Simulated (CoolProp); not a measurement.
Vapour-liquid equilibrium of R134a (1) + CF3OCH3 (HFE-143m) (2) at 0.0943 MPa; x and y are mole fractions of (1).

Model: multi-fluid Helmholtz-energy mixture model, Tillner-Roth 1994 and Akasaka 2012; pair parameters Bell 2016, in CoolProp.

| x | bubble temperature (°C) | y at the bubble point | dew temperature at overall composition x (°C) | liquid density (mol/L) |
|---|---|---|---|---|
| 0.05 | -25.4 | 0.059 | -25.4 | 12.46 |
| 0.125 | [?] | [?] | -25.7 | [?] |
| 0.2 | -26.1 | 0.225 | -26.0 | [?] |
| 0.275 | [?] | 0.303 | -26.2 | 12.70 |
| 0.35 | -26.5 | 0.379 | -26.5 | 12.78 |
| 0.425 | -26.7 | 0.453 | -26.7 | 12.87 |
| 0.5 | -26.9 | 0.525 | -26.9 | 12.95 |
| 0.575 | -27.1 | 0.597 | -27.0 | 13.04 |
| 0.65 | -27.2 | 0.668 | -27.2 | 13.12 |
| 0.725 | -27.3 | 0.738 | -27.3 | 13.21 |
| 0.8 | -27.4 | 0.809 | -27.4 | 13.30 |
| 0.875 | -27.5 | 0.880 | -27.5 | 13.39 |
| 0.95 | -27.6 | 0.952 | -27.6 | 13.48 |

Question: Fill in the missing entries.

Answer: 
- 0.125, bubble temperature (°C): -25.8
- 0.125, y at the bubble point: 0.144
- 0.125, liquid density (mol/L): 12.54
- 0.2, liquid density (mol/L): 12.62
- 0.275, bubble temperature (°C): -26.3

No azeotrope shows between x = 0.05 and 0.95.

The pair parameters rest on a limited set of measurements; away from them the model extrapolates.
